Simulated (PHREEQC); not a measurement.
Predominance of Mn at 25 °C: total Mn 3e-06 mol/kgw, in an inert sodium salt; pH is set by adding NaOH or an inert acid, and the ionic strength runs from 0.0010 to 0.14 mol/kgw over the map. No CO2 enters from the air. The second axis is pe, inside the stability field of water, with full redox equilibrium. The run lets Pyrochroite, Pyrolusite, Manganite, Hausmannite, Bixbyite precipitate or redissolve, and no other solid.  Each point names the form that holds most of the Mn.

All values are PHREEQC results (ion-association model, wateq4f.dat), not measurements.

**Question.** Which form predominates at each of these points? (1) pH 12, pe 1 (Eh 0.06 V); (2) pH 13, pe 6 (Eh 0.35 V); (3) pH 13, pe -1 (Eh -0.06 V).

**Answer.** (1) Hausmannite (solid); (2) Pyrolusite (solid); (3) Hausmannite (solid).

Phases and species missing from the database can't appear, and slow reactions may keep a real system off this map.
